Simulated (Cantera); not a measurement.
Standard-state values (1 bar) from the NASA 1993 polynomials, evaluated with Cantera. Values are per mole of reaction as written; species without (g) are pure solids or liquids, kept so even where they would boil at 1 bar.

**Question.** Between 300 and 1423 K, where is each reaction favourable under standard conditions?
- CrO₃(g) + 4 H₂(g) + NO(g) = CrN + 4 H₂O(g)

**Answer.** 
- CrO₃(g) + 4 H₂(g) + NO(g) = CrN + 4 H₂O(g): ΔG° is -821 kJ at 300 K and -564 kJ at 1423 K; it stays negative (K > 1). ΔH° is -902 kJ and ΔS° -238 J/K at 1423 K.
